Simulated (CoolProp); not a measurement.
A single-stage vapour-compression cycle with isopentane: evaporating at 263.15 K (dew point), condensing at 302.15 K (bubble point), superheat 5 K, subcooling 2 K, compressor efficiency 0.6, no pressure losses. Each further row changes one setting.

Computed with CoolProp (reference Helmholtz-energy equation of state, Lemmon 2006). It is a short technical equation, of lower accuracy than the large ones.

```json
[
 {"case": "as stated", "cooling COP": "3.55", "pressure ratio": "4.80", "discharge temperature (K)": "321.2", "refrigerating effect (kJ/kg)": "297", "volumetric capacity (kJ/m³)": "214"},
 {"case": "evaporating temperature 268.15 K", "cooling COP": "4.24", "pressure ratio": "3.81", "discharge temperature (K)": "…", "refrigerating effect (kJ/kg)": "304", "volumetric capacity (kJ/m³)": "272"},
 {"case": "condensing temperature 297.15 K", "cooling COP": "4.17", "pressure ratio": "4.03", "discharge temperature (K)": "315.4", "refrigerating effect (kJ/kg)": "308", "volumetric capacity (kJ/m³)": "222"},
 {"case": "subcooling 7 K", "cooling COP": "3.69", "pressure ratio": "4.80", "discharge temperature (K)": "321.2", "refrigerating effect (kJ/kg)": "308", "volumetric capacity (kJ/m³)": "222"},
 {"case": "superheat 15 K", "cooling COP": "3.60", "pressure ratio": "4.80", "discharge temperature (K)": "…", "refrigerating effect (kJ/kg)": "312", "volumetric capacity (kJ/m³)": "…"},
 {"case": "compressor efficiency 0.5", "cooling COP": "…", "pressure ratio": "4.80", "discharge temperature (K)": "330.4", "refrigerating effect (kJ/kg)": "297", "volumetric capacity (kJ/m³)": "214"}
]
```

Q: Fill in the missing entries.

A: 
- evaporating temperature 268.15 K, discharge temperature (K): 318.7
- superheat 15 K, discharge temperature (K): 331.5
- superheat 15 K, volumetric capacity (kJ/m³): 217
- compressor efficiency 0.5, cooling COP: 2.96
